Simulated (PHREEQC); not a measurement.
PHREEQC input (ion-association model, phreeqc.dat):

```
SOLUTION 1
  temp 30
  units mol/kgw
  pH 7 charge
  F 0.2
  N(-3) 0.0042
  C(4) 1 CO2(g) -3.5
END
```

Output (species under 1e-12 mol/kgw left out):

```
Initial solution 1.

-----------------------------Solution composition------------------------------

	Elements           Molality       Moles

	C(4)              9.411e-06   9.411e-06  Equilibrium with CO2(g)
	F                 2.000e-01   2.000e-01
	N(-3)             4.200e-03   4.200e-03

----------------------------Description of solution----------------------------

                                       pH  =   1.925      Charge balance
                                       pe  =   4.000
    Specific Conductance (µS/cm,  30°C)  = 5640
                        Density (g/cm³)  =   0.99726
                               Volume (L)  =   1.00683
                        Activity of water  =   0.996
                 Ionic strength (mol/kgw)  =   1.751e-02
                       Mass of water (kg)  =   1.000e+00
                 Total alkalinity (eq/kg)  =  -1.958e-01
                       Total CO2 (mol/kg)  =   9.411e-06
                       Temperature (°C)  =  30.00
                  Electrical balance (eq)  =  -3.085e-11
 Percent error, 100*(Cat-|An|)/(Cat+|An|)  =  -0.00
                               Iterations  =  15
                                  Total H  = 1.112250e+02
                                  Total O  = 5.550624e+01

----------------------------Distribution of species----------------------------

                                               Log       Log       Log    mole V
   Species          Molality    Activity  Molality  Activity     Gamma  cm³/mol

   H+              1.331e-02   1.190e-02    -1.876    -1.925    -0.049      0.00
   OH-             1.409e-12   1.230e-12   -11.851   -11.910    -0.059     -3.83
   H2O             5.551e+01   9.964e-01     1.744    -0.002     0.000     18.09
C(4)          9.411e-06
   CO2             9.411e-06   9.449e-06    -5.026    -5.025     0.002     34.68
   HCO3-           4.221e-10   3.718e-10    -9.375    -9.430    -0.055     25.14
   (CO2)2          1.916e-12   1.924e-12   -11.718   -11.716     0.002     69.35
F             2.000e-01
   HF              1.753e-01   1.760e-01    -0.756    -0.754     0.002     12.71
   F-              1.032e-02   9.007e-03    -1.986    -2.045    -0.059     -1.19
   HF2-            7.195e-03   6.304e-03    -2.143    -2.200    -0.057     22.36
N(-3)         4.200e-03
   NH4+            4.200e-03   3.646e-03    -2.377    -2.438    -0.061     18.18
   NH3             2.462e-10   2.471e-10    -9.609    -9.607     0.002     24.59

------------------------------Saturation indices-------------------------------

  Phase               SI** log IAP   log K(303 K,   1 atm)

  CO2(g)           -3.50     -5.02   -1.52  CO2	 Pressure   0.0 atm, phi 1.000
  H2(g)           -11.91    -15.02   -3.11  H2
  H2O(g)           -1.38     -0.00    1.38  H2O
  NH3(g)          -11.30     -9.61    1.69  NH3
  O2(g)           -57.83    -60.76   -2.93  O2

**For a gas, SI = log10(fugacity). Fugacity = pressure * phi / 1 atm.
  For ideal gases, phi = 1.
```

Precipitation was switched off in this run. Rows of some solids may be left out of the saturation table. The pe isn't typed and stays at its default of 4, so the indices of metals, sulfur and redox gases mean little. The printed conductance leaves out ions that have no diffusion coefficient in the database.
